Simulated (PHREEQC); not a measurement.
Acid mine or pickling water (model solution)

Synthetic water in mmol/kgw, 20 °C, pH 2.43: Na 95.5; K 0.0154; Ca 9.09; Mg 10.1; Cl 12.3; S(6) 66.8.

Cl is adjusted to close the charge balance.
Valence states are taken as typed.

Model: Pitzer model, pitzer.dat, run in PHREEQC.

Task: Give the saturation index SI = log(IAP/K) of Epsomite (MgSO4:7H2O), Kieserite (MgSO4:H2O), Glauberite (Na2Ca(SO4)2), Gypsum (CaSO4:2H2O), Mirabilite (Na2SO4:10H2O), Thenardite (Na2SO4), Halite (NaCl), before anything precipitates. Which could form?

Result: Epsomite -2.65; Kieserite -4.35; Glauberite -3.55; Gypsum -0.07; Mirabilite -2.75; Thenardite -3.92; Halite -4.82. All of them are undersaturated. (pH 2.43.)

A positive SI says that a solid can form, not how fast.
